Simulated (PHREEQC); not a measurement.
PHREEQC input (ion-association model, phreeqc.dat):

```
SOLUTION 1
  temp 90
  units mol/kgw
  pH 7 charge
  F 0.0973
  Si 0.0021
  B 0.0073
END
```

Output:

```
Initial solution 1.

-----------------------------Solution composition------------------------------

	Elements           Molality       Moles

	B                 7.300e-03   7.300e-03
	F                 9.730e-02   9.730e-02
	Si                2.100e-03   2.100e-03

----------------------------Description of solution----------------------------

                                       pH  =   1.949      Charge balance
                                       pe  =   4.000
    Specific Conductance (µS/cm,  90°C)  = 11542
                        Density (g/cm³)  =   0.96650
                               Volume (L)  =   1.03680
                        Activity of water  =   0.999
                 Ionic strength (mol/kgw)  =   1.475e-02
                       Mass of water (kg)  =   1.000e+00
                 Total alkalinity (eq/kg)  =  -9.730e-02
                       Temperature (°C)  =  90.00
                  Electrical balance (eq)  =  -2.489e-16
 Percent error, 100*(Cat-|An|)/(Cat+|An|)  =  -0.00
                               Iterations  =   9
                                  Total H  = 1.110805e+02
                                  Total O  = 5.550674e+01

----------------------------Distribution of species----------------------------

                                               Log       Log       Log    mole V
   Species          Molality    Activity  Molality  Activity     Gamma  cm³/mol

   H+              1.266e-02   1.124e-02    -1.897    -1.949    -0.052      0.00
   OH-             4.036e-11   3.498e-11   -10.394   -10.456    -0.062     -5.03
   H2O             5.551e+01   9.987e-01     1.744    -0.001     0.000     18.66
B             7.300e-03
   BF4-            7.007e-03   6.092e-03    -2.154    -2.215    -0.061     (0)
   BF3OH-          1.849e-04   1.607e-04    -3.733    -3.794    -0.061     (0)
   H3BO3           6.317e-05   6.339e-05    -4.199    -4.198     0.001     42.04
   BF2(OH)2-       4.486e-05   3.900e-05    -4.348    -4.409    -0.061     (0)
   BF(OH)3-        4.500e-08   3.913e-08    -7.347    -7.408    -0.061     (0)
   H2BO3-          9.886e-12   8.595e-12   -11.005   -11.066    -0.061     (0)
F             9.730e-02
   HF              5.463e-02   5.481e-02    -1.263    -1.261     0.001     14.03
   BF4-            7.007e-03   6.092e-03    -2.154    -2.215    -0.061     (0)
   SiF6-2          2.086e-03   1.213e-03    -2.681    -2.916    -0.236     41.77
   F-              1.023e-03   8.866e-04    -2.990    -3.052    -0.062     -3.14
   HF2-            2.312e-04   2.010e-04    -3.636    -3.697    -0.061     22.10
   BF3OH-          1.849e-04   1.607e-04    -3.733    -3.794    -0.061     (0)
   BF2(OH)2-       4.486e-05   3.900e-05    -4.348    -4.409    -0.061     (0)
   BF(OH)3-        4.500e-08   3.913e-08    -7.347    -7.408    -0.061     (0)
H(0)          1.048e-15
   H2              5.239e-16   5.257e-16   -15.281   -15.279     0.001     28.57
O(0)          0.000e+00
   O2              0.000e+00   0.000e+00   -44.602   -44.600     0.001     33.54
Si            2.100e-03
   SiF6-2          2.086e-03   1.213e-03    -2.681    -2.916    -0.236     41.77
   H4SiO4          1.392e-05   1.397e-05    -4.856    -4.855     0.001     49.08
   H3SiO4-         9.848e-13   8.558e-13   -12.007   -12.068    -0.061     27.07
   H2SiO4-2        1.586e-22   9.290e-23   -21.800   -22.032    -0.232     (0)

------------------------------Saturation indices-------------------------------

  Phase               SI** log IAP   log K(363 K,   1 atm)

  Chalcedony       -1.92     -4.85   -2.93  SiO2
  H2(g)           -12.16    -15.28   -3.12  H2
  H2O(g)           -0.16     -0.00    0.16  H2O
  O2(g)           -41.49    -44.60   -3.11  O2
  Quartz           -1.66     -4.85   -3.19  SiO2
  SiO2(a)          -2.58     -4.85   -2.27  SiO2

**For a gas, SI = log10(fugacity). Fugacity = pressure * phi / 1 atm.
  For ideal gases, phi = 1.
```

No solid was allowed to form. Constants without temperature data keep their 25 °C values here. SiF6-2 is the database's only silicon fluoride. Real BF4- forms and hydrolyses slowly; the run takes it at equilibrium. Rows of some solids may be left out of the saturation table. The pe isn't typed and stays at its default of 4, so the indices of metals, sulfur and redox gases mean little. The printed conductance leaves out ions that have no diffusion coefficient in the database. Solids whose constants lack an enthalpy keep their 25 °C log K in the table.
